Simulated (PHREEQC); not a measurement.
# Metal-bearing waste water: speciation

Dissolve 170 mmol/kgw Pb(NO3)2 and 39 mmol/kgw NaH2PO4 at 25 °C. Closed to the air; pH follows from the charge balance.

Model: ion-association model, wateq4f.dat, run in PHREEQC.

No solid was allowed to form.

**Question.** What pH does the model give?

**Answer.** pH 4.30.

**Question.** In which forms is N present?

**Answer.** NO3- 76 %, PbNO3+ 24 % of the N.

The solution is supersaturated, for example in Hxypyromorphite, so a real one may precipitate; this is no full list. Species that the database lacks are ignored. H3PO4, which wateq4f.dat lacks, is added to it with the constant of phreeqc.dat. The database has no phosphate complexes of Pb.
